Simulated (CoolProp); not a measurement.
CHF3 (R23) at 441.12 K and 0.28 MPa is throttled through a valve to 0.128 MPa with no heat exchange. Each further row changes one setting.

The numbers come from the reference Helmholtz-energy equation of state, Penoncello 2003 in CoolProp.

```tsv
case	temperature change (K)	final density (kg/m³)
as stated	-0.7	2.45
outlet pressure 0.0384 MPa	-1.0	0.735
outlet pressure 0.166 MPa	-0.5	3.18
```
